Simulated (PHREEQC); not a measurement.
PHREEQC input (ion-association model, phreeqc.dat):

```
SOLUTION 1
  temp 19
  units mol/kgw
  pH 7 charge
  F 0.120752
  Na 0.00038
  Si 6.2e-05
  N(-3) 0.000124
  P 7.2e-05
END
```

Output (species under 1e-08 mol/kgw left out):

```
Initial solution 1.

-----------------------------Solution composition------------------------------

	Elements           Molality       Moles

	F                 1.208e-01   1.208e-01
	N(-3)             1.240e-04   1.240e-04
	Na                3.800e-04   3.800e-04
	P                 7.200e-05   7.200e-05
	Si                6.200e-05   6.200e-05

----------------------------Description of solution----------------------------

                                       pH  =   1.985      Charge balance
                                       pe  =   4.000
    Specific Conductance (µS/cm,  19°C)  = 3598
                        Density (g/cm³)  =   0.99948
                               Volume (L)  =   1.00295
                        Activity of water  =   0.998
                 Ionic strength (mol/kgw)  =   1.196e-02
                       Mass of water (kg)  =   1.000e+00
                 Total alkalinity (eq/kg)  =  -1.203e-01
                       Temperature (°C)  =  19.00
                  Electrical balance (eq)  =  -9.471e-16
 Percent error, 100*(Cat-|An|)/(Cat+|An|)  =  -0.00
                               Iterations  =  17
                                  Total H  = 1.111331e+02
                                  Total O  = 5.550650e+01

----------------------------Distribution of species----------------------------

                                               Log       Log       Log    mole V
   Species          Molality    Activity  Molality  Activity     Gamma  cm³/mol

   H+              1.139e-02   1.035e-02    -1.943    -1.985    -0.042      0.00
   H2O             5.551e+01   9.978e-01     1.744    -0.001     0.000     18.04
F             1.208e-01
   HF              1.054e-01   1.057e-01    -0.977    -0.976     0.001     12.20
   F-              8.481e-03   7.575e-03    -2.072    -2.121    -0.049     -1.34
   HF2-            3.259e-03   2.918e-03    -2.487    -2.535    -0.048     21.82
   SiF6-2          6.200e-05   4.028e-05    -4.208    -4.395    -0.187     42.42
   NaF             1.476e-06   1.480e-06    -5.831    -5.830     0.001      7.02
N(-3)         1.240e-04
   NH4+            1.240e-04   1.103e-04    -3.907    -3.957    -0.051     17.82
Na            3.800e-04
   Na+             3.785e-04   3.395e-04    -3.422    -3.469    -0.047     -1.71
   NaF             1.476e-06   1.480e-06    -5.831    -5.830     0.001      7.02
P             7.200e-05
   H3PO4           4.028e-05   4.039e-05    -4.395    -4.394     0.001     47.05
   H2PO4-          3.172e-05   2.852e-05    -4.499    -4.545    -0.046     33.42
Si            6.200e-05
   SiF6-2          6.200e-05   4.028e-05    -4.208    -4.395    -0.187     42.42

------------------------------Saturation indices-------------------------------

  Phase               SI** log IAP   log K(292 K,   1 atm)

  Chalcedony      -10.53    -14.16   -3.62  SiO2
  H2(g)           -12.01    -15.09   -3.09  H2
  H2O(g)           -1.66     -0.00    1.66  H2O
  NH3(g)          -13.33    -11.40    1.92  NH3
  O2(g)           -61.32    -64.17   -2.85  O2
  Quartz          -10.09    -14.16   -4.07  SiO2
  SiO2(a)         -11.40    -14.16   -2.76  SiO2

**For a gas, SI = log10(fugacity). Fugacity = pressure * phi / 1 atm.
  For ideal gases, phi = 1.
```

No solid was allowed to form. SiF6-2 is the database's only silicon fluoride. Rows of some solids may be left out of the saturation table. The pe isn't typed and stays at its default of 4, so the indices of metals, sulfur and redox gases mean little. The printed conductance leaves out ions that have no diffusion coefficient in the database.
